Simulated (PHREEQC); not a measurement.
PHREEQC input (ion-association model, phreeqc.dat):

```
SOLUTION 1
  temp 25
  units mol/kgw
  pH 7 charge
  F 0.13
  K 0.13
  C(4) 0.012
END
```

Output (species under 1e-10 mol/kgw left out):

```
Initial solution 1.

-----------------------------Solution composition------------------------------

	Elements           Molality       Moles

	C(4)              1.200e-02   1.200e-02
	F                 1.300e-01   1.300e-01
	K                 1.300e-01   1.300e-01

----------------------------Description of solution----------------------------

                                       pH  =   5.256      Charge balance
                                       pe  =   4.000
    Specific Conductance (µS/cm,  25°C)  = 13627
                        Density (g/cm³)  =   1.00362
                               Volume (L)  =   1.00446
                        Activity of water  =   0.995
                 Ionic strength (mol/kgw)  =   1.300e-01
                       Mass of water (kg)  =   1.000e+00
                 Total alkalinity (eq/kg)  =   5.567e-14
                       Total CO2 (mol/kg)  =   1.200e-02
                       Temperature (°C)  =  25.00
                  Electrical balance (eq)  =  -8.657e-14
 Percent error, 100*(Cat-|An|)/(Cat+|An|)  =  -0.00
                               Iterations  =   7
                                  Total H  = 1.110147e+02
                                  Total O  = 5.553137e+01

----------------------------Distribution of species----------------------------

                                               Log       Log       Log    mole V
   Species          Molality    Activity  Molality  Activity     Gamma  cm³/mol

   H+              6.812e-06   5.550e-06    -5.167    -5.256    -0.089      0.00
   OH-             2.449e-09   1.815e-09    -8.611    -8.741    -0.130     -3.66
   H2O             5.551e+01   9.954e-01     1.744    -0.002     0.000     18.07
C(4)          1.200e-02
   CO2             1.084e-02   1.117e-02    -1.965    -1.952     0.013     34.43
   HCO3-           1.154e-03   8.912e-04    -2.938    -3.050    -0.112     25.29
   (CO2)2          2.223e-06   2.291e-06    -5.653    -5.640     0.013     68.87
   CO3-2           2.116e-08   7.531e-09    -7.675    -8.123    -0.449     -3.97
F             1.300e-01
   F-              1.285e-01   9.524e-02    -0.891    -1.021    -0.130     -1.01
   HF              7.693e-04   7.927e-04    -3.114    -3.101     0.013     12.50
   HF2-            3.777e-04   2.897e-04    -3.423    -3.538    -0.115     22.37
K             1.300e-01
   K+              1.300e-01   9.680e-02    -0.886    -1.014    -0.128      9.27

------------------------------Saturation indices-------------------------------

  Phase               SI** log IAP   log K(298 K,   1 atm)

  CO2(g)           -0.48     -1.95   -1.47  CO2
  H2(g)           -18.56    -21.66   -3.10  H2
  H2O(g)           -1.50     -0.00    1.50  H2O
  O2(g)           -46.17    -49.06   -2.89  O2

**For a gas, SI = log10(fugacity). Fugacity = pressure * phi / 1 atm.
  For ideal gases, phi = 1.
```

This is a speciation only: nothing precipitates in the calculation. Species that the database lacks are ignored. Rows of some solids may be left out of the saturation table. The pe isn't typed and stays at its default of 4, so the indices of metals, sulfur and redox gases mean little.
